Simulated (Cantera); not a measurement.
A perfectly stirred reactor is fed with C₂H₆ : O₂ : N₂ = 0.0067 : 0.0053 : 1 (molar parts), equivalence ratio 4.4, at 1.00 bar; it is held at 1225 K, and followed from long to short residence time.

Cantera simulation using GRI-Mech 3.0 (53 species, 325 reactions); the numbers are that mechanism's predictions, not measurements.

**Question.** Predict: x(C₂H₆) at τ = 15.0 s; x(O₂) at τ = 15.0 s; x(CO) at τ = 15.0 s; x(CH₂O) at τ = 15.0 s; x(CH₄) at τ = 15.0 s; x(C₂H₆) at τ = 0.300 s; x(O₂) at τ = 0.300 s; x(CO) at τ = 0.300 s; x(CH₂O) at τ = 0.300 s; x(CH₄) at τ = 0.300 s.

**Answer.** x(C₂H₆) at τ = 15.0 s: 2.19e-5
x(O₂) at τ = 15.0 s: 0.000106
x(CO) at τ = 15.0 s: 0.00584
x(CH₂O) at τ = 15.0 s: 8.41e-7
x(CH₄) at τ = 15.0 s: 0.00142
x(C₂H₆) at τ = 0.300 s: 0.000192
x(O₂) at τ = 0.300 s: 0.000657
x(CO) at τ = 0.300 s: 0.00537
x(CH₂O) at τ = 0.300 s: 7.74e-6
x(CH₄) at τ = 0.300 s: 0.00128
